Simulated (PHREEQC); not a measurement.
Part of a PHREEQC output (ion-association model, phreeqc.dat) (species under 1e-09 mol/kgw left out):

```
Initial solution 1.

-----------------------------Solution composition------------------------------

	Elements           Molality       Moles

	C(4)              5.500e-04   5.500e-04
	N(-3)             1.200e-02   1.200e-02
	Na                3.110e-02   3.110e-02
	Si                1.500e-02   1.500e-02

----------------------------Description of solution----------------------------

                                       pH  =  12.048      Charge balance
                                       pe  =   4.000
    Specific Conductance (µS/cm,  25°C)  = 3798
                        Density (g/cm³)  =   0.99907
                               Volume (L)  =   1.00354
                        Activity of water  =   0.999
                 Ionic strength (mol/kgw)  =   3.304e-02
                       Mass of water (kg)  =   1.000e+00
                 Total alkalinity (eq/kg)  =   4.310e-02
                       Total CO2 (mol/kg)  =   5.500e-04
                       Temperature (°C)  =  25.00
                  Electrical balance (eq)  =   3.624e-15
 Percent error, 100*(Cat-|An|)/(Cat+|An|)  =   0.00
                               Iterations  =   9
                                  Total H  = 1.111054e+02
                                  Total O  = 5.558134e+01

----------------------------Distribution of species----------------------------

                                               Log       Log       Log    mole V
   Species          Molality    Activity  Molality  Activity     Gamma  cm³/mol

   OH-             1.347e-02   1.129e-02    -1.871    -1.947    -0.077     -3.93
   H2O             5.551e+01   9.988e-01     1.744    -0.001     0.000     18.07
C(4)          5.500e-04
   CO3-2           4.181e-04   2.192e-04    -3.379    -3.659    -0.280     -4.69
   NaCO3-          1.269e-04   1.072e-04    -3.897    -3.970    -0.073     -0.74
   HCO3-           4.918e-06   4.185e-06    -5.308    -5.378    -0.070     24.90
   NaHCO3          6.132e-08   6.178e-08    -7.212    -7.209     0.003      1.80
N(-3)         1.200e-02
   NH3             1.198e-02   1.207e-02    -1.922    -1.918     0.003     24.42
   NH4+            2.283e-05   1.896e-05    -4.641    -4.722    -0.081     18.08
Na            3.110e-02
   Na+             3.097e-02   2.625e-02    -1.509    -1.581    -0.072     -1.27
   NaCO3-          1.269e-04   1.072e-04    -3.897    -3.970    -0.073     -0.74
   NaHCO3          6.132e-08   6.178e-08    -7.212    -7.209     0.003      1.80
Si            1.500e-02
   H3SiO4-         1.331e-02   1.120e-02    -1.876    -1.951    -0.075     28.12
   H2SiO4-2        1.623e-03   8.512e-04    -2.790    -3.070    -0.280     (0)
   H4SiO4          6.750e-05   6.802e-05    -4.171    -4.167     0.003     52.08

------------------------------Saturation indices-------------------------------

  Phase               SI** log IAP   log K(298 K,   1 atm)

  Chalcedony       -0.61     -4.17   -3.55  SiO2
  CO2(g)           -9.61    -11.07   -1.47  CO2
  H2(g)           -32.14    -35.25   -3.10  H2
  H2O(g)           -1.50     -0.00    1.50  H2O
  NH3(g)           -3.71     -1.92    1.80  NH3
  O2(g)           -19.00    -21.89   -2.89  O2
  Quartz           -0.19     -4.17   -3.98  SiO2
  SiO2(a)          -1.45     -4.17   -2.71  SiO2

**For a gas, SI = log10(fugacity). Fugacity = pressure * phi / 1 atm.
  For ideal gases, phi = 1.
```

Problem. What share of the Si does its main species hold, and what mean charge does dissolved Si carry?

Solution. H3SiO4- holds 89 % of the Si; over all its species the charge per Si is -1.10.

This is a speciation only: nothing precipitates in the calculation. Rows of some solids may be left out of the saturation table. The pe isn't typed and stays at its default of 4, so the indices of metals, sulfur and redox gases mean little. The printed conductance leaves out ions that have no diffusion coefficient in the database.
